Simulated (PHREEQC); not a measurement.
A made-up water analysis in mg/L, 54 °C, pH 3.3, pe 12:

```
constituent  mg/L
-----------  ----
Na            140
K            49.3
Ca            219
Mg           68.8
Cl            277
S(6) as SO4   833
Cu(2)        7.11
Ba           2.75
Fe(3)        4.57
```

Valence states are taken as typed.

All values are PHREEQC results (ion-association model, phreeqc.dat), not measurements.

```yaml
ionic_strength: 0.0313 mol/kgw
specific_conductance: 4040 µS/cm
total_alkalinity: -0.991 meq/kg
charge_balance_error: 0.3 %
```

| species | molality | activity | log γ |
|---|---|---|---|
| Cl- | 0.00782 | 0.00654 | -0.078 |
| Na+ | 0.00600 | 0.00505 | -0.074 |
| SO4-2 | 0.00567 | 0.00287 | -0.296 |
| Ca+2 | 0.00415 | 0.00213 | -0.289 |
| Mg+2 | 0.00168 | 0.000877 | -0.282 |
| CaSO4 | 0.00132 | 0.00133 | 0.003 |
| K+ | 0.00122 | 0.00102 | -0.079 |
| MgSO4 | 0.00116 | 0.00117 | 0.003 |
| H+ | 0.000579 | 0.000501 | -0.062 |
| HSO4- | 0.000335 | 0.000281 | -0.076 |
| NaSO4- | 0.000102 | 8.60e-5 | -0.072 |
| Cu+2 | 7.98e-5 | 4.17e-5 | -0.282 |
| KSO4- | 3.86e-5 | 3.27e-5 | -0.072 |
| Fe(OH)2+ | 3.25e-5 | 2.75e-5 | -0.072 |
| FeOH+2 | 3.02e-5 | 1.53e-5 | -0.295 |
| CuSO4 | 2.91e-5 | 2.93e-5 | 0.003 |

Precipitation was switched off in this run. Examples of supersaturated solids here: Barite, Jarosite-K. Others may be too. Constants without temperature data keep their 25 °C values here.
